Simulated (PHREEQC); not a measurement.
A solution holds 0.0071 mol H2SO4, 0.00096 mol SrCl2 and 0.028 mol LiCl per kg of water, at 25 °C. Closed to the air; pH follows from the charge balance.

Equilibrium calculation in PHREEQC: Pitzer model, pitzer.dat.

### Question
The ionic strength comes out as 0.0476 mol/kgw. What activity coefficients do HSO4-, Li+, SO4-2, Sr+2, H+ get?

### Answer
HSO4- 0.80, Li+ 0.84, SO4-2 0.41, Sr+2 0.41, H+ 0.83. Single-ion values are on the MacInnes scale.

No solid was allowed to form. Examples of supersaturated solids here: Celestite. Others may be too.
